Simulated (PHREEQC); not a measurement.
PHREEQC input (Pitzer model, pitzer.dat):

```
SOLUTION 1
  temp 25
  units mol/kgw
  pH 7 charge
  Cl 0.88
  K 0.24
END
```

Output:

```
Initial solution 1.

-----------------------------Solution composition------------------------------

	Elements           Molality       Moles

	Cl                8.800e-01   8.800e-01
	K                 2.400e-01   2.400e-01

----------------------------Description of solution----------------------------

                                       pH  =   0.210      Charge balance
                                       pe  =   4.000
    Specific Conductance (µS/cm,  25°C)  = 199908
                        Density (g/cm³)  =   1.01888
                               Volume (L)  =   1.02194
                        Activity of water  =   0.969
                 Ionic strength (mol/kgw)  =   8.800e-01
                       Mass of water (kg)  =   1.000e+00
                 Total alkalinity (eq/kg)  =  -6.400e-01
                       Temperature (°C)  =  25.00
                  Electrical balance (eq)  =  -8.031e-16
 Percent error, 100*(Cat-|An|)/(Cat+|An|)  =  -0.00
                               Iterations  =  16
                         Gamma iterations  =   4
                      Osmotic coefficient  =   0.98869
                         Density of water  =   0.99704
                                  Total H  = 1.116524e+02
                                  Total O  = 5.550622e+01

----------------------------Distribution of species----------------------------

                                                    MacInnes  MacInnes
                                MacInnes       Log       Log       Log    mole V
   Species          Molality    Activity  Molality  Activity     Gamma  cm³/mol

   H+              6.400e-01   6.164e-01    -0.194    -0.210    -0.016      0.00
   OH-             3.800e-14   1.591e-14   -13.420   -13.798    -0.378     -2.29
   H2O             5.551e+01   9.691e-01     1.744    -0.014     0.000     18.07
Cl            8.800e-01
   Cl-             8.800e-01   5.385e-01    -0.056    -0.269    -0.213     18.89
K             2.400e-01
   K+              2.400e-01   1.760e-01    -0.620    -0.754    -0.135      9.78

------------------------------Saturation indices-------------------------------

  Phase               SI** log IAP   log K(298 K,   1 atm)

  H2O(g)           -1.52     -0.01    1.50  H2O
  Sylvite          -1.92     -1.02    0.90  KCl

**For a gas, SI = log10(fugacity). Fugacity = pressure * phi / 1 atm.
  For ideal gases, phi = 1.
```

This is a speciation only: nothing precipitates in the calculation. Rows of some solids may be left out of the saturation table. The pe isn't typed and stays at its default of 4, so the indices of metals, sulfur and redox gases mean little.
